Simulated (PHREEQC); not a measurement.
Dissolve 0.002 mol/kgw CuSO4, 0.00047 mol/kgw H3AsO4 and 1.2e-05 mol/kgw NaHCO3 at 86 °C. Closed to the air; pH follows from the charge balance.

All values are PHREEQC results (ion-association model, wateq4f.dat), not measurements.

Precipitation was switched off in this run.

Task: Estimate the pH.

Result: pH 3.58.

Task: In which forms is Cu present?

Result: Cu+2 83 %, CuSO4 17 % of the Cu.

At this temperature some constants are extrapolated from 25 °C, and those without enthalpy data are left unchanged. The database has no arsenate complexes of Cu.
